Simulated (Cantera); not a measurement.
A Cantera script and what it prints.

```python
import numpy as np
import cantera as ct

gas_names = """
    N2 NO2
""".split()
cond_names = """
    Ti2O3(a) Ti2O3(b) Ti2O3(L) Ti(a) Ti(b) Ti(L)
""".split()


# ... load() reads the species with a 1 bar reference pressure and builds the phases ...
species = {s.name: s for s in load("nasa_gas.yaml", gas_names) + load("nasa_condensed.yaml", cond_names)}
# Each term lists the table entries of one substance; the one whose range holds T is used.
reactions = {
    '3 N2(g) + 4 Ti2O3 = 6 NO2(g) + 8 Ti':
        [(-3, ['N2']), (-4, ['Ti2O3(a)', 'Ti2O3(b)', 'Ti2O3(L)']), (6, ['NO2']), (8, ['Ti(a)', 'Ti(b)', 'Ti(L)'])],
}


def pick(names, T):
    return next(species[n] for n in names if species[n].thermo.min_temp <= T <= species[n].thermo.max_temp)


results = []
for label, terms in reactions.items():
    print(label)
    print("     T/K   dH/kJ  dS/(J/K)   dG/kJ   log10 K")
    for T in [1025, 1175, 1325, 1475, 1625, 1775, 1925, 2075, 2225, 2375, 2525]:
        used = [(nu, pick(names, T)) for nu, names in terms]
        dH = sum(nu * s.thermo.h(T) for nu, s in used) / 1e6
        dS = sum(nu * s.thermo.s(T) for nu, s in used) / 1e3
        dG = dH - T * dS / 1e3
        logK = -dG * 1e6 / (ct.gas_constant * T * np.log(10))
        results.append((label, T, dH, dS, dG, logK, [s.name for _, s in used]))
        print(f"{T:8g} {dH:8.1f} {dS:8.1f} {dG:8.1f} {logK:8.2f}")
```

It prints:

```
3 N2(g) + 4 Ti2O3 = 6 NO2(g) + 8 Ti
     T/K   dH/kJ  dS/(J/K)   dG/kJ   log10 K
    1025   6199.6    653.7   5529.6  -281.79
    1175   6219.9    670.7   5431.8  -241.46
    1325   6199.7    654.5   5332.4  -210.21
    1475   6181.9    641.8   5235.2  -185.39
    1625   6166.8    632.0   5139.7  -165.21
    1775   6154.5    624.8   5045.5  -148.48
    1925   6145.3    619.8   4952.2  -134.37
    2075   6261.4    679.5   4851.4  -122.12
    2225   5842.1    481.3   4771.2  -112.01
    2375   5841.0    480.8   4699.1  -103.35
    2525   5840.2    480.5   4627.0   -95.72
```

Standard-state values (1 bar) from the NASA 1993 polynomials, evaluated with Cantera. Condensed species are held in their standard states even where they would react or evaporate.
